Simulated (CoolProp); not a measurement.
n-dodecane at 328.39 K and 0.652 MPa flows at 0.25 m/s in a round tube of 100 mm bore and 0.25 µm roughness, fully developed (64/Re and Nu = 3.66 if laminar; Colebrook and Gnielinski if turbulent). Each further row changes one setting.

Computed with CoolProp (reference Helmholtz-energy equation of state, Lemmon 2004). It is a short technical equation, of lower accuracy than the large ones.

```json
[
 {"case": "as stated", "Reynolds number": "21100", "Darcy friction factor": "0.0256", "pressure drop (Pa/m)": "5.78", "heat-transfer coefficient (W/(m² K))": "269", "mass flow (kg/h)": "5120"},
 {"case": "velocity 0.5 m/s", "Reynolds number": "42200", "Darcy friction factor": "0.0217", "pressure drop (Pa/m)": "19.6", "heat-transfer coefficient (W/(m² K))": "500", "mass flow (kg/h)": "10200"},
 {"case": "diameter 200 mm", "Reynolds number": "42200", "Darcy friction factor": "0.0217", "pressure drop (Pa/m)": "2.46", "heat-transfer coefficient (W/(m² K))": "250", "mass flow (kg/h)": "20500"}
]
```

Viscosity comes from a separate model (Huber 2004). Thermal conductivity comes from a separate model (Huber 2004).
